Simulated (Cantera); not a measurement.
A closed system holds: 1 mol Si3N4, a varied amount of C, 3 mol H2, held at 1.60 Pa.

Method: chemical equilibrium by Gibbs-energy minimisation in Cantera with the NASA 1993 tables (ideal gas, pure condensed phases). Candidate condensed phases: C, C6H6, C7H8, C8H18, Si, SiC, Si3N4; 105 gas species. The numbers say what is thermodynamically allowed, not how fast it happens.

Stable condensed phases, one row left out:

```
T in K \ n(C) in mol
         0.0084  0.013  0.021  0.033  0.053  0.083   0.13   0.21   0.33   0.52
   2750       A      A      A      A      A      A      A      A      A      A
   2650       A      A      A      A      A      A      A      A      A      A
   2550       A      A      A      A      A      A      A      A      A      A
   2450       A      A      A      A      A      A      A      A      A      A
   2350       A      A      A      A      A      A      A      A      A      A
   2250       A      A      A      A      A      A      A      A      A      A
   2150       A      A      A      A      A      A      A      A      A      B
   2050       A      A      A      A      A      A      A      A      A      B
   1850       A      A      A      A      C      C      C      C      C      C
```

A: gas only; B: C; C: SiC.

Q: Give the row for 1950 K.

A: 0.0084: gas only; 0.013: gas only; 0.021: gas only; 0.033: gas only; 0.053: gas only; 0.083: SiC; 0.13: SiC; 0.21: SiC; 0.33: SiC; 0.52: SiC.
